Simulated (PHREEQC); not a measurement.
Predominance of Mn at 25 °C: total Mn 6e-05 mol/kgw, in an inert sodium salt; pH is set by adding NaOH or an inert acid, and the ionic strength runs from 0.0014 to 0.53 mol/kgw over the map. No CO2 enters from the air. The second axis is log10 of total C(4) in mol/kgw; Mn is present as Mn(2), closed to oxygen. The run lets Rhodochrosite, Pyrochroite precipitate or redissolve, and no other solid.  Each point names the form that holds most of the Mn.

The numbers come from PHREEQC with the ion-association model, wateq4f.dat.

```
log total C(4) | pH from 4 to 13 in steps of 0.56
    -1 | bbbbaaaaaaaaaaacc
 -1.33 | bbbbaaaaaaaaaaacc
 -1.67 | bbbbaaaaaaaaaaacc
    -2 | bbbbbaaaaaaaaaacc
 -2.33 | bbbbbaaaaaaaaaccc
 -2.67 | bbbbbaaaaaaaaaccc
    -3 | bbbbbbaaaaaaaaccc
 -3.33 | bbbbbbaaaaaaaaccc
 -3.67 | bbbbbbbaaaaaacccc
    -4 | bbbbbbbbaaaaacccc
 -4.33 | bbbbbbbbbaaaccccc
 -4.67 | bbbbbbbbbbbcccccc
    -5 | bbbbbbbbbbbcccccc
```

Key: a = Rhodochrosite (solid), b = Mn+2, c = Pyrochroite (solid).

Phases and species missing from the database can't appear, and slow reactions may keep a real system off this map.
